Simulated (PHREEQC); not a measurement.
Predominance of Mn at 25 °C: total Mn 0.0008 mol/kgw, in an inert sodium salt; pH is set by adding NaOH or an inert acid, and the ionic strength runs from 0.10 to 0.25 mol/kgw over the map. No CO2 enters from the air. The second axis is pe, inside the stability field of water, with full redox equilibrium. Only these solids could form: Pyrochroite, Pyrolusite, Manganite, Hausmannite, Bixbyite.  Each point names the form that holds most of the Mn.

Model: ion-association model, wateq4f.dat, run in PHREEQC.

**Question.** At pe = 3, how does the predominant form change with pH (grid from 1 to 13, step 1)?

**Answer.** Mn+2 at pH 1 to 8; Hausmannite (solid) at pH 9 to 11; Bixbyite (solid) at pH 12 to 13.

**Question.** At pe = -8, how does the predominant form change with pH (grid from 9 to 13, step 1)?

**Answer.** Mn+2 at pH 9; Pyrochroite (solid) at pH 10 to 13.

Phases and species missing from the database can't appear, and slow reactions may keep a real system off this map.
